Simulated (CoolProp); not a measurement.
Vapour-liquid equilibrium of R134a (1) + CF3OCH3 (HFE-143m) (2) at 19.7 bar; x and y are mole fractions of (1).

Values from CoolProp's multi-fluid Helmholtz-energy mixture model, Tillner-Roth 1994 and Akasaka 2012; pair parameters Bell 2016.

Problem. Give the bubble temperature and the first vapour's composition at x = 0.2, 0.5, 0.8. Is there an azeotrope?

Solution. x = 0.2: 345.5 K, y = 0.219; x = 0.5: 343.0 K, y = 0.524; x = 0.8: 341.1 K, y = 0.813. No azeotrope shows between x = 0.05 and 0.95.

The pair parameters rest on a limited set of measurements; away from them the model extrapolates.
